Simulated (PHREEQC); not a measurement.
Part of a PHREEQC output (ion-association model, phreeqc.dat) (species under 1e-09 mol/kgw left out):

```
Initial solution 1.

-----------------------------Solution composition------------------------------

	Elements           Molality       Moles

	Cl                1.630e-01   1.630e-01
	K                 8.600e-02   8.600e-02
	S(6)              8.300e-02   8.300e-02
	Zn                8.300e-02   8.300e-02

----------------------------Description of solution----------------------------

                                       pH  =   1.447      Charge balance
                                       pe  =   4.000
    Specific Conductance (µS/cm,  30°C)  = 35817
                        Density (g/cm³)  =   1.01362
                               Volume (L)  =   1.00887
                        Activity of water  =   0.993
                 Ionic strength (mol/kgw)  =   3.263e-01
                       Mass of water (kg)  =   1.000e+00
                 Total alkalinity (eq/kg)  =  -7.700e-02
                       Temperature (°C)  =  30.00
                  Electrical balance (eq)  =   4.635e-11
 Percent error, 100*(Cat-|An|)/(Cat+|An|)  =   0.00
                               Iterations  =   9
                                  Total H  = 1.110894e+02
                                  Total O  = 5.583822e+01

----------------------------Distribution of species----------------------------

                                               Log       Log       Log    mole V
   Species          Molality    Activity  Molality  Activity     Gamma  cm³/mol

   H+              4.589e-02   3.569e-02    -1.338    -1.447    -0.109      0.00
   H2O             5.551e+01   9.928e-01     1.744    -0.003     0.000     18.09
Cl            1.630e-01
   Cl-             1.547e-01   1.048e-01    -0.810    -0.980    -0.169     18.70
   ZnCl+           6.962e-03   4.732e-03    -2.157    -2.325    -0.168    -10.27
   ZnCl2           4.914e-04   5.297e-04    -3.309    -3.276     0.033     92.92
   ZnCl3-          9.441e-05   6.416e-05    -4.025    -4.193    -0.168     15.42
   ZnCl4-2         1.414e-05   3.505e-06    -4.850    -5.455    -0.606    149.01
   ZnOHCl          1.209e-09   1.304e-09    -8.918    -8.885     0.033     (0)
K             8.600e-02
   K+              8.252e-02   5.549e-02    -1.083    -1.256    -0.172      9.60
   KSO4-           3.480e-03   2.487e-03    -2.458    -2.604    -0.146     34.74
S(6)          8.300e-02
   HSO4-           3.111e-02   2.271e-02    -1.507    -1.644    -0.137     41.08
   SO4-2           2.434e-02   5.855e-03    -1.614    -2.232    -0.619     17.20
   ZnSO4           1.785e-02   1.925e-02    -1.748    -1.716     0.033     20.97
   KSO4-           3.480e-03   2.487e-03    -2.458    -2.604    -0.146     34.74
   Zn(SO4)2-2      3.106e-03   8.820e-04    -2.508    -3.055    -0.547     -5.04
Zn            8.300e-02
   Zn+2            5.448e-02   1.350e-02    -1.264    -1.870    -0.606    -24.60
   ZnSO4           1.785e-02   1.925e-02    -1.748    -1.716     0.033     20.97
   ZnCl+           6.962e-03   4.732e-03    -2.157    -2.325    -0.168    -10.27
   Zn(SO4)2-2      3.106e-03   8.820e-04    -2.508    -3.055    -0.547     -5.04
   ZnCl2           4.914e-04   5.297e-04    -3.309    -3.276     0.033     92.92
   ZnCl3-          9.441e-05   6.416e-05    -4.025    -4.193    -0.168     15.42
   ZnCl4-2         1.414e-05   3.505e-06    -4.850    -5.455    -0.606    149.01
   ZnOHCl          1.209e-09   1.304e-09    -8.918    -8.885     0.033     (0)

------------------------------Saturation indices-------------------------------

  Phase               SI** log IAP   log K(303 K,   1 atm)

  H2(g)           -10.95    -14.07   -3.11  H2
  H2O(g)           -1.38     -0.00    1.38  H2O
  O2(g)           -59.74    -62.67   -2.93  O2
  Sylvite          -3.16     -2.24    0.92  KCl
  Zn(OH)2(e)      -10.48      1.02   11.50  Zn(OH)2

**For a gas, SI = log10(fugacity). Fugacity = pressure * phi / 1 atm.
  For ideal gases, phi = 1.
```

Problem. What share of the K does its main species hold, and what mean charge does dissolved K carry?

Solution. K+ holds 96 % of the K; over all its species the charge per K is 0.92.

Precipitation was switched off in this run. Species that the database lacks are ignored. Rows of some solids may be left out of the saturation table. The pe isn't typed and stays at its default of 4, so the indices of metals, sulfur and redox gases mean little. The printed conductance leaves out ions that have no diffusion coefficient in the database.
